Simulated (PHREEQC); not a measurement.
0.014 g of hydrous ferric oxide (600 m²/g; 0.2 weak and 0.005 strong sites per Fe, Dzombak-Morel constants, diffuse double layer) in 1 kg of water with 0.001 mol/kgw of an inert sodium salt and 1.6e-06 mol/kgw CdCl2 and 1.3e-06 mol/kgw BaCl2, at 25 °C; the pH is set by adding NaOH or the inert anion's acid. O2 is buffered at 0.21 atm. The system is closed to CO2. No solid was allowed to form.

The series has 17 steps of pH, from 4 to 10.

All values are PHREEQC results (ion-association model, wateq4f.dat), not measurements.

**Question.** Near which pH is half of the Cd sorbed, and on which side is more sorbed?

**Answer.** Near pH 7.4, with more sorbed at higher pH.

**Question.** Near which pH is half of the Ba sorbed, and on which side is more sorbed?

**Answer.** Near pH 9.9, with more sorbed at higher pH.
